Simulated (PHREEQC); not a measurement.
Make-up at 45 °C: 3.9 mmol/kgw CuSO4, 16 mmol/kgw HCl and 0.12 mmol/kgw H3BO3. Closed to the air; pH follows from the charge balance.

Computed with PHREEQC (ion-association model, wateq4f.dat).

**Question.** Give the saturation index SI = log(IAP/K) of Tenorite (CuO), Chalcanthite (CuSO4:5H2O), before anything precipitates. Which could form?

**Answer.** Tenorite -5.83; Chalcanthite -3.23. All of them are undersaturated. (pH 1.91.)

Away from 25 °C the constants follow the database's enthalpies or fits; those with neither stay at their 25 °C values.

A positive SI says that a solid can form, not how fast.
